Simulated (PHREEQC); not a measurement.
PHREEQC input (ion-association model, phreeqc.dat):

```
SOLUTION 1
  temp 25
  units mg/L
  pH 3.87
  pe 8.1
  Na 40
  K 0.0231
  Ca 263
  Mg 8.93
  Cl 49.5
  S(6) 732 as SO4
  Cu(2) 4.98
END
```

Output (species under 1e-12 mol/kgw left out):

```
Initial solution 1.

-----------------------------Solution composition------------------------------

	Elements           Molality       Moles

	Ca                6.569e-03   6.569e-03
	Cl                1.398e-03   1.398e-03
	Cu(2)             7.845e-05   7.845e-05
	K                 5.914e-07   5.914e-07
	Mg                3.677e-04   3.677e-04
	Na                1.742e-03   1.742e-03
	S(6)              7.628e-03   7.628e-03

----------------------------Description of solution----------------------------

                                       pH  =   3.870
                                       pe  =   8.100
    Specific Conductance (µS/cm,  25°C)  = 1492
                        Density (g/cm³)  =   0.99811
                               Volume (L)  =   1.00300
                        Activity of water  =   1.000
                 Ionic strength (mol/kgw)  =   2.382e-02
                       Mass of water (kg)  =   1.000e+00
                 Total alkalinity (eq/kg)  =  -2.039e-04
                       Temperature (°C)  =  25.00
                  Electrical balance (eq)  =  -6.776e-04
 Percent error, 100*(Cat-|An|)/(Cat+|An|)  =  -2.66
                               Iterations  =   4
                                  Total H  = 1.110126e+02
                                  Total O  = 5.553673e+01

----------------------------Distribution of species----------------------------

                                               Log       Log       Log    mole V
   Species          Molality    Activity  Molality  Activity     Gamma  cm³/mol

   H+              1.528e-04   1.349e-04    -3.816    -3.870    -0.054      0.00
   OH-             8.750e-11   7.501e-11   -10.058   -10.125    -0.067     -3.97
   H2O             5.551e+01   9.997e-01     1.744    -0.000     0.000     18.07
Ca            6.569e-03
   Ca+2            4.956e-03   2.805e-03    -2.305    -2.552    -0.247    -17.78
   CaSO4           1.611e-03   1.620e-03    -2.793    -2.790     0.002      7.50
   CaHSO4+         1.667e-06   1.437e-06    -5.778    -5.843    -0.065     (0)
   CaOH+           4.002e-12   3.450e-12   -11.398   -11.462    -0.065     (0)
Cl            1.398e-03
   Cl-             1.398e-03   1.200e-03    -2.855    -2.921    -0.066     18.19
   CuCl+           1.224e-07   1.053e-07    -6.912    -6.978    -0.065      0.75
   CuCl2           6.751e-11   6.788e-11   -10.171   -10.168     0.002     31.02
Cu(2)         7.845e-05
   Cu+2            5.683e-05   3.259e-05    -4.245    -4.487    -0.241    -26.27
   CuSO4           2.150e-05   2.162e-05    -4.668    -4.665     0.002     13.09
   CuCl+           1.224e-07   1.053e-07    -6.912    -6.978    -0.065      0.75
   CuOH+           2.808e-09   2.416e-09    -8.552    -8.617    -0.065     (0)
   CuCl2           6.751e-11   6.788e-11   -10.171   -10.168     0.002     31.02
   Cu(OH)2         3.720e-11   3.740e-11   -10.429   -10.427     0.002     (0)
   Cu2(OH)2+2      4.627e-12   2.553e-12   -11.335   -11.593    -0.258     (0)
K             5.914e-07
   K+              5.784e-07   4.962e-07    -6.238    -6.304    -0.066      9.11
   KSO4-           1.306e-08   1.133e-08    -7.884    -7.946    -0.062     34.22
Mg            3.677e-04
   Mg+2            2.564e-04   1.470e-04    -3.591    -3.833    -0.241    -21.47
   MgSO4           1.114e-04   1.120e-04    -3.953    -3.951     0.002      5.84
   MgOH+           4.534e-12   3.956e-12   -11.344   -11.403    -0.059     (0)
Na            1.742e-03
   Na+             1.714e-03   1.482e-03    -2.766    -2.829    -0.063     -1.30
   NaSO4-          2.781e-05   2.412e-05    -4.556    -4.618    -0.062     14.81
S(6)          7.628e-03
   SO4-2           5.805e-03   3.248e-03    -2.236    -2.488    -0.252     14.98
   CaSO4           1.611e-03   1.620e-03    -2.793    -2.790     0.002      7.50
   MgSO4           1.114e-04   1.120e-04    -3.953    -3.951     0.002      5.84
   HSO4-           4.943e-05   4.260e-05    -4.306    -4.371    -0.065     40.39
   NaSO4-          2.781e-05   2.412e-05    -4.556    -4.618    -0.062     14.81
   CuSO4           2.150e-05   2.162e-05    -4.668    -4.665     0.002     13.09
   CaHSO4+         1.667e-06   1.437e-06    -5.778    -5.843    -0.065     (0)
   KSO4-           1.306e-08   1.133e-08    -7.884    -7.946    -0.062     34.22

------------------------------Saturation indices-------------------------------

  Phase               SI** log IAP   log K(298 K,   1 atm)

  Gypsum           -0.46     -5.04   -4.58  CaSO4:2H2O
  H2(g)           -23.99    -27.09   -3.10  H2
  H2O(g)           -1.50     -0.00    1.50  H2O
  Halite           -7.32     -5.75    1.57  NaCl
  O2(g)           -35.31    -38.20   -2.89  O2
  Sylvite         -10.12     -9.22    0.90  KCl

**For a gas, SI = log10(fugacity). Fugacity = pressure * phi / 1 atm.
  For ideal gases, phi = 1.
```

Precipitation was switched off in this run. Species that the database lacks are ignored. Rows of some solids may be left out of the saturation table.
